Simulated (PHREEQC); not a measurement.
PHREEQC input (ion-association model, phreeqc.dat):

```
SOLUTION 1
  temp 25
  units mol/kgw
  pH 7 charge
  Cl 0.012
END
SELECTED_OUTPUT 1
  -reset false
  -pH true
  -pe true
  -ionic_strength true
  -water true
  -totals Cl Si
  -molalities H+ H4SiO4 Cl- OH- O2 H3SiO4- H2SiO4-2
  -equilibrium_phases Chalcedony
PRINT
  -reset false
USE solution 1
REACTION_TEMPERATURE 1
  10 15.3 20.7 26 31.3 36.7 42 47.3 52.7 58 63.3 68.7 74 79.3 84.7 90
EQUILIBRIUM_PHASES 1
  Chalcedony 0 0.2
  O2(g) -0.68 10
END
```

Selected output (columns that matter, 14 of 16 rows; T (°C) added in front):

```
T (°C)	pH	mu	Cl	Si	m_H+	m_H4SiO4	m_Cl-	m_OH-	Chalcedony
10	1.9621	0.012	0.012	0.00018354	0.012	0.00018354	0.012	3.0128e-13	0.19982
15.3	1.9624	0.012	0.012	0.00021414	0.012	0.00021414	0.012	4.7728e-13	0.19979
20.7	1.9627	0.012	0.012	0.00024914	0.012	0.00024914	0.012	7.4394e-13	0.19975
26	1.9631	0.012	0.012	0.00028752	0.012	0.00028752	0.012	1.1241e-12	0.19971
36.7	1.9639	0.012	0.012	0.00037826	0.012	0.00037826	0.012	2.4277e-12	0.19962
42	1.9643	0.012	0.012	0.00043033	0.012	0.00043033	0.012	3.4536e-12	0.19957
47.3	1.9647	0.012	0.012	0.00048749	0.012	0.00048749	0.012	4.827e-12	0.19951
52.7	1.9651	0.012	0.012	0.00055123	0.012	0.00055123	0.012	6.6737e-12	0.19945
58	1.9656	0.012	0.012	0.00061947	0.012	0.00061947	0.012	9.0267e-12	0.19938
63.3	1.9661	0.012	0.012	0.0006936	0.012	0.0006936	0.012	1.2028e-11	0.19931
74	1.9671	0.012	0.012	0.00086229	0.012	0.00086229	0.012	2.0581e-11	0.19914
79.3	1.9676	0.012	0.012	0.00095577	0.012	0.00095577	0.012	2.633e-11	0.19904
84.7	1.9682	0.012001	0.012	0.0010581	0.012	0.0010581	0.012	3.3419e-11	0.19894
90	1.9688	0.012001	0.012001	0.0011658	0.012001	0.0011658	0.012001	4.1735e-11	0.19883
```

Constants without temperature data keep their 25 °C values here.
